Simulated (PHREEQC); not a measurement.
PHREEQC input (ion-association model, phreeqc.dat):

```
SOLUTION 1
  temp 55
  units mol/kgw
  pH 7 charge
  F 0.76
  P 0.055
  Na 0.11
  C(4) 1 CO2(g) 0
END
```

Output (species under 1e-08 mol/kgw left out):

```
Initial solution 1.

-----------------------------Solution composition------------------------------

	Elements           Molality       Moles

	C(4)              1.729e-02   1.729e-02  Equilibrium with CO2(g)
	F                 7.600e-01   7.600e-01
	Na                1.100e-01   1.100e-01
	P                 5.500e-02   5.500e-02

----------------------------Description of solution----------------------------

                                       pH  =   1.967      Charge balance
                                       pe  =   4.000
    Specific Conductance (µS/cm,  55°C)  = 17725
                        Density (g/cm³)  =   0.99686
                               Volume (L)  =   1.02700
                        Activity of water  =   0.985
                 Ionic strength (mol/kgw)  =   1.224e-01
                       Mass of water (kg)  =   1.000e+00
                 Total alkalinity (eq/kg)  =  -7.050e-01
                       Total CO2 (mol/kg)  =   1.729e-02
                       Temperature (°C)  =  55.00
                  Electrical balance (eq)  =   4.087e-14
 Percent error, 100*(Cat-|An|)/(Cat+|An|)  =   0.00
                               Iterations  =  12
                                  Total H  = 1.118274e+02
                                  Total O  = 5.576080e+01

----------------------------Distribution of species----------------------------

                                               Log       Log       Log    mole V
   Species          Molality    Activity  Molality  Activity     Gamma  cm³/mol

   H+              1.334e-02   1.079e-02    -1.875    -1.967    -0.092      0.00
   H2O             5.551e+01   9.850e-01     1.744    -0.007     0.000     18.28
C(4)          1.729e-02
   CO2             1.726e-02   1.776e-02    -1.763    -1.751     0.012     35.92
   (CO2)2          1.296e-05   1.333e-05    -4.887    -4.875     0.012     71.84
   HCO3-           1.095e-06   8.387e-07    -5.960    -6.076    -0.116     26.37
   NaHCO3          3.265e-08   3.359e-08    -7.486    -7.474     0.012      1.80
F             7.600e-01
   HF              5.846e-01   6.013e-01    -0.233    -0.221     0.012     13.45
   HF2-            7.289e-02   5.528e-02    -1.137    -1.257    -0.120     23.02
   F-              2.861e-02   2.101e-02    -1.544    -1.678    -0.134     -1.24
   NaF             9.764e-04   1.004e-03    -3.010    -2.998     0.012      8.06
Na            1.100e-01
   Na+             1.090e-01   8.309e-02    -0.962    -1.080    -0.118      0.00
   NaF             9.764e-04   1.004e-03    -3.010    -2.998     0.012      8.06
   NaHCO3          3.265e-08   3.359e-08    -7.486    -7.474     0.012      1.80
   NaHPO4-         2.266e-08   1.735e-08    -7.645    -7.761    -0.116     45.25
P             5.500e-02
   H3PO4           3.414e-02   3.512e-02    -1.467    -1.455     0.012     48.54
   H2PO4-          2.086e-02   1.597e-02    -1.681    -1.797    -0.116     32.95
   HPO4-2          3.214e-07   1.071e-07    -6.493    -6.970    -0.477      6.67
   NaHPO4-         2.266e-08   1.735e-08    -7.645    -7.761    -0.116     45.25

------------------------------Saturation indices-------------------------------

  Phase               SI** log IAP   log K(328 K,   1 atm)

  CO2(g)           -0.00     -1.75   -1.75  CO2	 Pressure   1.0 atm, phi 0.996
  H2(g)           -12.06    -15.20   -3.14  H2
  H2O(g)           -0.82     -0.01    0.81  H2O
  O2(g)           -50.14    -53.19   -3.05  O2

**For a gas, SI = log10(fugacity). Fugacity = pressure * phi / 1 atm.
  For ideal gases, phi = 1.
```

This is a speciation only: nothing precipitates in the calculation. Species that the database lacks are ignored. Constants without temperature data keep their 25 °C values here. Rows of some solids may be left out of the saturation table. The pe isn't typed and stays at its default of 4, so the indices of metals, sulfur and redox gases mean little. The printed conductance leaves out ions that have no diffusion coefficient in the database. Solids whose constants lack an enthalpy keep their 25 °C log K in the table.
